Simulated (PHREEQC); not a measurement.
A solution holds 0.015 mol/kgw ZnSO4, at 25 °C. Closed to the air; pH follows from the charge balance.

Equilibrium calculation in PHREEQC: ion-association model, wateq4f.dat.

Give the saturation index SI = log(IAP/K) of Zincite(c) (ZnO), Zn(OH)2-e (Zn(OH)2), Goslarite (ZnSO4:7H2O), Zn(OH)2-a (Zn(OH)2), Zn4(OH)6SO4 (Zn4(OH)6SO4), before anything precipitates. Which could form?

Zincite(c) -2.04; Zn(OH)2-e -2.40; Goslarite -2.70; Zn(OH)2-a -3.35; Zn4(OH)6SO4 -5.75. All of them are undersaturated. (pH 5.71.)
